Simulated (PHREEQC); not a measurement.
Part of a PHREEQC output (ion-association model, wateq4f.dat) (species under 1e-09 mol/kgw left out):

```
Initial solution 1.

-----------------------------Solution composition------------------------------

	Elements           Molality       Moles

	Cl                2.200e-03   2.200e-03
	Cs                1.100e-04   1.100e-04
	F                 3.910e-03   3.910e-03
	Si                8.700e-04   8.700e-04

----------------------------Description of solution----------------------------

                                       pH  =   2.563      Charge balance
                                       pe  =   4.000
                        Activity of water  =   1.000
                 Ionic strength (mol/kgw)  =   3.175e-03
                       Mass of water (kg)  =   1.000e+00
                 Total alkalinity (eq/kg)  =  -6.000e-03
                       Temperature (°C)  =  40.00
                  Electrical balance (eq)  =   6.736e-14
 Percent error, 100*(Cat-|An|)/(Cat+|An|)  =   0.00
                               Iterations  =  14
                                  Total H  = 1.110206e+02
                                  Total O  = 5.550904e+01

----------------------------Distribution of species----------------------------

                                               Log       Log       Log    mole V
   Species          Molality    Activity  Molality  Activity     Gamma  cm³/mol

   H+              2.900e-03   2.736e-03    -2.538    -2.563    -0.025      0.00
   H2O             5.551e+01   9.998e-01     1.744    -0.000     0.000     18.16
Cl            2.200e-03
   Cl-             2.200e-03   2.064e-03    -2.658    -2.685    -0.028     (0)
Cs            1.100e-04
   Cs+             1.100e-04   1.033e-04    -3.959    -3.986    -0.027     (0)
F             3.910e-03
   HF              2.420e-03   2.422e-03    -2.616    -2.616     0.000     (0)
   F-              4.764e-04   4.469e-04    -3.322    -3.350    -0.028     (0)
   SiF6-2          1.644e-04   1.282e-04    -3.784    -3.892    -0.108     (0)
   H2F2            8.757e-06   8.763e-06    -5.058    -5.057     0.000     (0)
   HF2-            4.842e-06   4.542e-06    -5.315    -5.343    -0.028     (0)
Si            8.700e-04
   H4SiO4          7.056e-04   7.061e-04    -3.151    -3.151     0.000     (0)
   SiF6-2          1.644e-04   1.282e-04    -3.784    -3.892    -0.108     (0)

------------------------------Saturation indices-------------------------------

  Phase               SI** log IAP   log K(313 K,   1 atm)

  Chalcedony        0.23     -3.15   -3.39  SiO2
  Cristobalite      0.24     -3.15   -3.39  SiO2
  H2(g)           -13.13    -16.34   -3.21  H2
  H2O(g)           -1.14     -0.00    1.14  H2O
  O2(g)           -52.11    -55.10   -2.98  O2
  Quartz            0.62     -3.15   -3.77  SiO2
  Silicagel        -0.29     -3.15   -2.86  SiO2
  SiO2(a)          -0.56     -3.15   -2.59  SiO2

**For a gas, SI = log10(fugacity). Fugacity = pressure * phi / 1 atm.
  For ideal gases, phi = 1.
```

Task: What share of the Si does its main species hold, and what mean charge does dissolved Si carry?

Result: H4SiO4 holds 81 % of the Si; over all its species the charge per Si is -0.38.

No solid was allowed to form. Examples of supersaturated solids here: Quartz (slow to form), Chalcedony (slow to form). Others may be too. Complexes and solids missing from the database can't appear. Constants without temperature data keep their 25 °C values here. SiF6-2 is the database's only silicon fluoride. Rows of some solids may be left out of the saturation table. The pe isn't typed and stays at its default of 4, so the indices of metals, sulfur and redox gases mean little. Solids whose constants lack an enthalpy keep their 25 °C log K in the table.
